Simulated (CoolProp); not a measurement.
Values from CoolProp's reference Helmholtz-energy equation of state, Akasaka 2012.

Problem. For CF3OCH3 (HFE-143m), give the phase and the density (kg/m³), speed of sound (m/s) at 420 K and 450 kPa.

Solution. 
- 420 K and 450 kPa: gas; density 13.3, speed of sound 189
